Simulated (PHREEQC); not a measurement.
H3PO4 is added in steps, without added water, to 1 kg of water holding 0.061 mol/kgw HF, 0.0027 mol/kgw KF, 0.0054 mol/kgw H2SiF6 and 0.00054 mol/kgw HCl, at 25 °C. Oxygen is held at 0.21 atm. CO2 from the air is kept out. Only these solids could form: Chalcedony, Sylvite.

Base run: PHREEQC, ion-association model, phreeqc.dat. Each further column changes one thing. The table gives H2PO4- (mol/kgw).

| H3PO4 added (mol) | base | 0.049 mol/kgw HBr added | HCl from 0.00054 to 0.00081 mol/kgw | HF replaced by NH4BF4 at the same molality | no solid may form |
|---|---|---|---|---|---|
| 0 | 0 | 0 | 0 | 0 | 0 |
| 0.01083 | 0.00382 | 0.00155 | 0.00380 | 0.00482 | 0.00382 |
| 0.02167 | 0.00697 | 0.00305 | 0.00693 | 0.00844 | 0.00697 |
| 0.0325 | 0.00970 | 0.00450 | 0.00964 | 0.0115 | 0.00970 |
| 0.04333 | 0.0121 | 0.00590 | 0.0121 | 0.0141 | 0.0121 |
| 0.05417 | 0.0144 | 0.00726 | 0.0143 | 0.0165 | 0.0144 |
| 0.065 | 0.0164 | 0.00859 | 0.0163 | 0.0187 | 0.0164 |
| 0.07583 | 0.0183 | 0.00988 | 0.0183 | 0.0208 | 0.0183 |
| 0.08667 | 0.0202 | 0.0111 | 0.0201 | 0.0227 | 0.0202 |
| 0.0975 | 0.0219 | 0.0124 | 0.0218 | 0.0245 | 0.0219 |
| 0.1083 | 0.0235 | 0.0136 | 0.0235 | 0.0262 | 0.0235 |
| 0.1192 | 0.0251 | 0.0147 | 0.0250 | 0.0279 | 0.0251 |
| 0.13 | 0.0266 | 0.0159 | 0.0265 | 0.0295 | 0.0266 |

SiF6-2 is the database's only silicon fluoride. Real BF4- forms and hydrolyses slowly; the run takes it at equilibrium.
